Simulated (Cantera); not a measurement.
Adiabatic ignition

An adiabatic, constant-volume homogeneous reactor starts with C₂H₄ : O₂ : N₂ = 1 : 4.23 : 11 (molar parts), equivalence ratio 0.71, at 1723 K and 0.420 bar.

Model: GRI-Mech 3.0 (53 species, 325 reactions), integrated in Cantera. GRI-Mech 3.0 was tuned for natural gas; its chemistry of ethylene as a main component is partial and can be far from experiment.

```tsv
t (s)	T (K)	P (bar)	x C₂H₄	x O₂	x NO₂	x HCN	x C₂H₆	x CO
3.00e-6	1723	0.420	0.0616	0.261	<1e-12	<1e-12	<1e-12	2.34e-7
1.07e-5	1722	0.420	0.0615	0.261	<1e-12	<1e-12	2.23e-10	1.45e-5
3.82e-5	2795	0.743	<1e-12	0.0918	3.43e-8	4.13e-9	<1e-12	0.0746
0.000136	2905	0.767	<1e-12	0.0839	8.84e-7	2.74e-10	<1e-12	0.0612
0.000486	2944	0.774	<1e-12	0.0799	4.20e-6	7.91e-10	<1e-12	0.0601
0.00173	2939	0.771	<1e-12	0.0759	7.30e-6	1.20e-9	<1e-12	0.0600
0.00618	2939	0.771	<1e-12	0.0757	7.51e-6	1.23e-9	<1e-12	0.0600
0.0220	2939	0.771	<1e-12	0.0757	7.51e-6	1.23e-9	<1e-12	0.0600
0.0786	2939	0.771	<1e-12	0.0757	7.51e-6	1.23e-9	<1e-12	0.0600
0.280	2939	0.771	<1e-12	0.0757	7.51e-6	1.23e-9	<1e-12	0.0600
1.00	2939	0.771	<1e-12	0.0757	7.51e-6	1.23e-9	<1e-12	0.0600
```
x: mole fraction; the columns are a selection and need not sum to one.

```
Item                                                                Result
---------------------------------  ---------------------------------------
time of steepest temperature rise                                  31.4 µs
temperature at 1.00 s                                               2939 K
equilibrium temperature                                             2939 K
x(C₂H₄) at 1.00 s                    <1e-12 (gas-phase equilibrium <1e-12)
x(O₂) at 1.00 s                      0.0757 (gas-phase equilibrium 0.0757)
x(NO₂) at 1.00 s                   7.51e-6 (gas-phase equilibrium 7.51e-6)
```
